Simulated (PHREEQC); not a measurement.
PHREEQC input (ion-association model, wateq4f.dat):

```
SOLUTION 1
  temp 45
  units mol/kgw
  pH 7 charge
  Cl 0.208
  Fe(3) 0.016
  S(6) 0.00028
  Mn(2) 0.00028
  K 0.017
END
```

Output (species under 1e-08 mol/kgw left out):

```
Initial solution 1.

-----------------------------Solution composition------------------------------

	Elements           Molality       Moles

	Cl                2.080e-01   2.080e-01
	Fe(3)             1.600e-02   1.600e-02
	K                 1.700e-02   1.700e-02
	Mn(2)             2.800e-04   2.800e-04
	S(6)              2.800e-04   2.800e-04

----------------------------Description of solution----------------------------

                                       pH  =   0.947      Charge balance
                                       pe  =   4.000
                        Activity of water  =   0.994
                 Ionic strength (mol/kgw)  =   2.163e-01
                       Mass of water (kg)  =   1.000e+00
                 Total alkalinity (eq/kg)  =  -1.750e-01
                       Temperature (°C)  =  45.00
                  Electrical balance (eq)  =   1.635e-15
 Percent error, 100*(Cat-|An|)/(Cat+|An|)  =   0.00
                               Iterations  =  14
                                  Total H  = 1.111560e+02
                                  Total O  = 5.550760e+01

----------------------------Distribution of species----------------------------

                                               Log       Log       Log    mole V
   Species          Molality    Activity  Molality  Activity     Gamma  cm³/mol

   H+              1.431e-01   1.129e-01    -0.844    -0.947    -0.103      0.00
   H2O             5.551e+01   9.937e-01     1.744    -0.003     0.000     18.19
Cl            2.080e-01
   Cl-             1.944e-01   1.355e-01    -0.711    -0.868    -0.157     (0)
   FeCl+2          1.082e-02   3.009e-03    -1.966    -2.522    -0.556     (0)
   FeCl2+          1.368e-03   1.005e-03    -2.864    -2.998    -0.134     (0)
   MnCl+           5.270e-05   3.827e-05    -4.278    -4.417    -0.139     (0)
   FeCl3           1.296e-05   1.363e-05    -4.887    -4.866     0.022     (0)
   MnCl2           2.154e-06   2.264e-06    -5.667    -5.645     0.022     (0)
   MnCl3-          1.164e-07   8.451e-08    -6.934    -7.073    -0.139     (0)
Fe(3)         1.600e-02
   FeCl+2          1.082e-02   3.009e-03    -1.966    -2.522    -0.556     (0)
   Fe+3            3.432e-03   4.058e-04    -2.464    -3.392    -0.927     (0)
   FeCl2+          1.368e-03   1.005e-03    -2.864    -2.998    -0.134     (0)
   FeOH+2          2.500e-04   6.954e-05    -3.602    -4.158    -0.556     (0)
   FeSO4+          5.775e-05   4.194e-05    -4.238    -4.377    -0.139     (0)
   FeHSO4+2        4.581e-05   1.338e-05    -4.339    -4.874    -0.535     (0)
   FeCl3           1.296e-05   1.363e-05    -4.887    -4.866     0.022     (0)
   Fe2(OH)2+4      8.254e-06   6.000e-08    -5.083    -7.222    -2.139     (0)
   Fe(OH)2+        5.623e-07   4.128e-07    -6.250    -6.384    -0.134     (0)
K             1.700e-02
   K+              1.700e-02   1.185e-02    -1.770    -1.926    -0.157     (0)
   KSO4-           9.796e-07   7.191e-07    -6.009    -6.143    -0.134     (0)
Mn(2)         2.800e-04
   Mn+2            2.249e-04   6.932e-05    -3.648    -4.159    -0.511     (0)
   MnCl+           5.270e-05   3.827e-05    -4.278    -4.417    -0.139     (0)
   MnCl2           2.154e-06   2.264e-06    -5.667    -5.645     0.022     (0)
   MnCl3-          1.164e-07   8.451e-08    -6.934    -7.073    -0.139     (0)
   MnSO4           1.044e-07   1.097e-07    -6.981    -6.960     0.022     (0)
S(6)          2.800e-04
   HSO4-           1.525e-04   1.092e-04    -3.817    -3.962    -0.145     (0)
   FeSO4+          5.775e-05   4.194e-05    -4.238    -4.377    -0.139     (0)
   FeHSO4+2        4.581e-05   1.338e-05    -4.339    -4.874    -0.535     (0)
   SO4-2           2.283e-05   6.225e-06    -4.641    -5.206    -0.564     (0)
   KSO4-           9.796e-07   7.191e-07    -6.009    -6.143    -0.134     (0)
   MnSO4           1.044e-07   1.097e-07    -6.981    -6.960     0.022     (0)

------------------------------Saturation indices-------------------------------

  Phase               SI** log IAP   log K(318 K,   1 atm)

  Birnessite      -35.98      7.63   43.60  MnO2
  Fe(OH)2.7Cl.3     1.94     -1.10   -3.04  Fe(OH)2.7Cl0.3
  Fe(OH)3(a)       -5.45     -0.56    4.89  Fe(OH)3
  Goethite          1.11     -0.55   -1.67  FeOOH
  H2(g)            -9.89    -13.13   -3.23  H2
  H2O(g)           -1.03     -0.00    1.03  H2O
  Hausmannite     -53.30      3.09   56.39  Mn3O4
  Hematite          4.32     -1.11   -5.43  Fe2O3
  Jarosite-K       -6.19    -16.84  -10.65  KFe3(SO4)2(OH)6
  JarositeH        -7.94    -15.87   -7.93  (H3O)Fe3(SO4)2(OH)6
  Maghemite        -7.49     -1.11    6.39  Fe2O3
  Manganite       -22.66      2.68   25.34  MnOOH
  MnCl2:4H2O       -9.42     -5.91    3.51  MnCl2:4H2O
  MnSO4           -11.32     -9.36    1.96  MnSO4
  Nsutite         -34.94      7.63   42.56  MnO2
  O2(g)           -57.08    -60.08   -3.01  O2
  Pyrochroite     -17.47     -2.27   15.20  Mn(OH)2
  Pyrolusite      -30.75      7.63   38.38  MnO2

**For a gas, SI = log10(fugacity). Fugacity = pressure * phi / 1 atm.
  For ideal gases, phi = 1.
```

Precipitation was switched off in this run. Examples of supersaturated solids here: Hematite (slow to form), Goethite (slow to form). Others may be too. Away from 25 °C the constants follow the database's enthalpies or fits; those with neither stay at their 25 °C values. Rows of some solids may be left out of the saturation table. The pe isn't typed and stays at its default of 4, so the indices of metals, sulfur and redox gases mean little. Solids whose constants lack an enthalpy keep their 25 °C log K in the table.
